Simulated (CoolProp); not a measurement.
R1234yf at 293.15 K and 0.149 MPa is compressed adiabatically to 0.68 MPa with isentropic efficiency 0.75. Each further row changes one setting.

Computed with CoolProp (reference Helmholtz-energy equation of state, Lemmon 2022).

| case | work (kJ/kg) | final temperature (K) | final density (kg/m³) |
|---|---|---|---|
| as stated | 43.3 | … | 29.8 |
| efficiency 1 | … | … | … |
| efficiency 0.65 | … | 352.2 | … |

### Question
Some entries are withheld; supply them.

### Answer

- as stated, final temperature (K): 345.8
- efficiency 1, work (kJ/kg): 32.5
- efficiency 1, final temperature (K): 335.4
- efficiency 1, final density (kg/m³): 31.1
- efficiency 0.65, work (kJ/kg): 50.0
- efficiency 0.65, final density (kg/m³): 29.0
